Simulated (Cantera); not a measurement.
Cantera run:

```python
import numpy as np
import cantera as ct

gas_names = """
    N2 N2O Ca N
""".split()
cond_names = """
    CaO(s) CaO(L)
""".split()


def load(file, names, dense=False):
    # The tables refer to 1 bar. Condensed volumes are neglected.
    table = {s.name: s for s in ct.Species.list_from_file(file)}
    out = []
    for n in names:
        d = dict(table[n].input_data)
        d["thermo"] = dict(d["thermo"], **{"reference-pressure": 1e5})
        if dense:
            d["equation-of-state"] = {"model": "constant-volume", "density": "1e6 g/cm^3"}
        out.append(ct.Species.from_dict(d))
    return out


species = {s.name: s for s in load("nasa_gas.yaml", gas_names) + load("nasa_condensed.yaml", cond_names)}
# Each term lists the table entries of one substance; the one whose range holds T is used.
reactions = {
    'N2(g) + CaO = N2O(g) + Ca(g)':
        [(-1, ['N2']), (-1, ['CaO(s)', 'CaO(L)']), (1, ['N2O']), (1, ['Ca'])],
    '2 N(g) + CaO = N2O(g) + Ca(g)':
        [(-2, ['N']), (-1, ['CaO(s)', 'CaO(L)']), (1, ['N2O']), (1, ['Ca'])],
}


def pick(names, T):
    return next(species[n] for n in names if species[n].thermo.min_temp <= T <= species[n].thermo.max_temp)


results = []
for label, terms in reactions.items():
    print(label)
    print("     T/K   dH/kJ  dS/(J/K)   dG/kJ   log10 K")
    for T in [1523, 1573, 1623, 1673, 1723, 1773]:
        used = [(nu, pick(names, T)) for nu, names in terms]
        dH = sum(nu * s.thermo.h(T) for nu, s in used) / 1e6
        dS = sum(nu * s.thermo.s(T) for nu, s in used) / 1e3
        dG = dH - T * dS / 1e3
        logK = -dG * 1e6 / (ct.gas_constant * T * np.log(10))
        results.append((label, T, dH, dS, dG, logK, [s.name for _, s in used]))
        print(f"{T:8g} {dH:8.1f} {dS:8.1f} {dG:8.1f} {logK:8.2f}")
```

Result:

```
N2(g) + CaO = N2O(g) + Ca(g)
     T/K   dH/kJ  dS/(J/K)   dG/kJ   log10 K
    1523    880.9    126.6    688.1   -23.60
    1573    880.4    126.2    681.8   -22.64
    1623    879.8    125.9    675.5   -21.74
    1673    879.2    125.5    669.2   -20.89
    1723    878.6    125.2    662.9   -20.10
    1773    878.0    124.9    656.7   -19.35
2 N(g) + CaO = N2O(g) + Ca(g)
     T/K   dH/kJ  dS/(J/K)   dG/kJ   log10 K
    1523    -76.2     -5.4    -67.9     2.33
    1573    -77.1     -6.0    -67.6     2.25
    1623    -78.0     -6.6    -67.3     2.17
    1673    -78.9     -7.1    -67.0     2.09
    1723    -79.8     -7.6    -66.6     2.02
    1773    -80.7     -8.2    -66.2     1.95
```

Standard-state values (1 bar) from the NASA 1993 polynomials, evaluated with Cantera. Condensed species are held in their standard states even where they would react or evaporate.
